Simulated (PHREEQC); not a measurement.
Make-up at 20 °C: 0.15 mmol/kgw Cu(NO3)2, 0.024 mmol/kgw H2SO4 and 0.00091 mmol/kgw H3BO3. It is in equilibrium with CO2 at log p = -1 (atm). Otherwise closed; pH follows from the charge balance.

All values are PHREEQC results (ion-association model, wateq4f.dat), not measurements.

Question: Give the saturation index SI = log(IAP/K) of Cu(OH)2 (Cu(OH)2), Malachite (Cu2(OH)2CO3), Chalcanthite (CuSO4:5H2O), Tenorite (CuO), before anything precipitates. Which could form?

Answer: Cu(OH)2 -4.41; Malachite -5.34; Chalcanthite -5.90; Tenorite -3.39. All of them are undersaturated. (pH 4.15.)
